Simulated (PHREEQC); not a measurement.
Synthetic water in mg/kgw, 20 °C, pH 6.46, pe -1.6: Na 600; K 506; Ca 94.9; Mg 36.6; Cl 826; S(6) as SO4 424; Alkalinity as HCO3 869; N(-3) as NH4 0.134; Ba 2.75.

Valence states are taken as typed.

Computed with PHREEQC (ion-association model, phreeqc.dat).

Question: The ionic strength comes out as 0.0517 mol/kgw. What activity coefficients do HCO3-, Ba+2, NH4+, CO3-2, NaSO4- get?

Answer: HCO3- 0.83, Ba+2 0.45, NH4+ 0.80, CO3-2 0.47, NaSO4- 0.83.

This is a speciation only: nothing precipitates in the calculation. Examples of supersaturated solids here: Barite. Others may be too.
